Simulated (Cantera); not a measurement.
Predominance diagram of Cu at 1775 K against the partial pressures of O2 and H2O (log10, bar). Source: NASA polynomial tables (part measured, part estimated), evaluated in Cantera. Candidates: Cu(l), Cu2O(l). Only these pure phases compete in this equilibrium. 

```
log p(H2O) \ log p(O2)
        columns: -16, -15.3, -14.6, -13.9, -13.2, -12.5, -11.8, -11.1, -10.4, -9.7, -9, -8.3, -7.7, -7, -6.3, -5.6, -4.9, -4.2, -3.5, -2.8, -2.1, -1.4, -0.7, 0
      1  A A A A A A A A A A A B B B B B B B B B C C C C
   -0.2  A A A A A A A B B B B B B B B B B B B B C C C C
   -1.4  A A A A B B B B B B B B B B B B B B B B C C C C
   -2.6  A B B B B B B B B B B B B B B B B B B B C C C C
   -3.8  B B B B B B B B B B B B B B B B B B B B C C C C
     -5  B B B B B B B B B B B B B B B B B B B B C C C C
   -6.2  B B B B B B B B B B B B B B B B B B B B C C C C
   -7.4  B B B B B B B B B B B B B B B B B B B B C C C C
   -8.6  B B B B B B B B B B B B B B B B B B B B C C C C
   -9.8  B B B B B B B B B B B B B B B B B B B B C C C C
    -11  B B B B B B B B B B B B B B B B B B B B C C C C
```

A: out of reach (another gas would pass 10 bar, or a non-metal would condense); B: Cu(l); C: Cu2O(l).
